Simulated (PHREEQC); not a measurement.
Ca(OH)2 is added in steps, without added water, to 1 kg of water holding 22 mmol/kgw HF, 1.2 mmol/kgw (NH4)2SiF6 and 23 mmol/kgw H3PO4, at 75 °C. O2 is buffered at 0.21 atm. No CO2 enters from the air. The run lets Hydroxyapatite, Fluorite, Chalcedony precipitate or redissolve, and no other solid.

Base run: PHREEQC, ion-association model, phreeqc.dat. Each further column changes one thing. The table gives pH.

| Ca(OH)2 added (mol) | base | HF from 0.022 to 0.033 mol/kgw | HF left out | 0.02 mol/kgw Ca(OH)2 added | no solid may form |
|---|---|---|---|---|---|
| 0 | 2.09 | 2.08 | 2.18 | 2.70 | 2.09 |
| 0.00125 | 2.11 | 2.09 | 2.26 | 2.84 | 2.16 |
| 0.0025 | 2.12 | 2.09 | 2.30 | 3.04 | 2.23 |
| 0.00375 | 2.13 | 2.10 | 2.35 | 3.37 | 2.31 |
| 0.004375 | 2.14 | 2.10 | 2.37 | 3.71 | 2.35 |
| 0.005625 | 2.15 | 2.10 | 2.44 | 4.55 | 2.44 |
| 0.006875 | 2.17 | 2.11 | 2.52 | 4.57 | 2.53 |
| 0.008125 | 2.19 | 2.12 | 2.62 | 4.59 | 2.63 |
| 0.009375 | 2.21 | 2.13 | 2.74 | 4.61 | 2.74 |
| 0.01063 | 2.23 | 2.15 | 2.89 | (withheld) | 2.86 |
| 0.01125 | 2.24 | 2.15 | 2.99 | 4.64 | 2.93 |
| 0.0125 | 2.27 | 2.17 | (withheld) | 4.66 | 3.06 |
| 0.01375 | 2.31 | 2.19 | 4.14 | 4.69 | 3.20 |
| 0.015 | 2.36 | 2.21 | 4.56 | (withheld) | 3.34 |

Problem. Fill in the missing entries.

Solution. 
- 0.01063, 0.02 mol/kgw Ca(OH)2 added: 4.63
- 0.0125, HF left out: 3.28
- 0.015, 0.02 mol/kgw Ca(OH)2 added: 4.72

At this temperature some constants are extrapolated from 25 °C, and those without enthalpy data are left unchanged. SiF6-2 is the database's only silicon fluoride. In at least one series the solution becomes supersaturated in solids that the run did not let form, among them Fluorite.
